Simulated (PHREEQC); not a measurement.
Solution (25 °C): 170 mmol/kgw H2SO4 and 0.4 mmol/kgw FeCl3. Closed to the air; pH follows from the charge balance.

Equilibrium calculation in PHREEQC: ion-association model, phreeqc.dat.

**Question.** Give the saturation index SI = log(IAP/K) of Hematite (Fe2O3), Goethite (FeOOH), before anything precipitates. Which could form?

**Answer.** Hematite -2.69; Goethite -2.35. All of them are undersaturated. (pH 0.81.)
